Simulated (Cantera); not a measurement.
**Equilibrium for silicon carbide growth: SiF₄ + C₃H₈ + H₂ + C₂H₂**

A closed system holds: 1 mol SiF₄, 0.017 mol C₃H₈, 1400 mol H₂, a varied amount of C₂H₂, equilibrated at 0.0100 bar.

These are equilibrium values from Cantera (NASA tables, ideal gas, pure condensed phases), not measurements of a reactor. Candidate condensed phases: C, C₆H₆, C₇H₈, C₈H₁₈, Si, SiC; 113 gas species. The tables' values for SiF₂, SiF₃ are old estimates. Equilibrium is a limit: real reactors are often held back by kinetics, nucleation or transport.

Stable condensed phases:

```
T in °C \ n(C₂H₂) in mol
         0.033  0.04 0.049 0.059 0.072 0.087  0.11  0.13  0.16  0.19  0.23  0.28  0.34
   2400      A     A     A     A     A     A     A     A     A     A     A     A     A
   2250      A     A     A     A     A     A     A     A     A     A     A     A     A
   2100      A     A     A     A     A     A     A     A     A     A     A     A     A
   1950      A     A     A     A     A     A     A     A     A     A     A     A     A
   1800      A     A     A     A     A     A     A     A     A     A     A     A     A
   1650      B     B     B     B     B     B     B     B     B     B     B     B     B
   1500      B     B     B     B     B     B     B     B     B     B     B     B     B
   1350      B     B     B     B     B     B     B     B     B     B     B     B     B
   1200      B     B     B     B     B     B     B     B     B     B     B     B     B
   1050      B     B     B     B     B     B     B     B     B     B     B     B     C
    900      B     B     B     B     B     B     B     B     B     B     C     C     C
```

A: gas only; B: SiC; C: C + SiC.
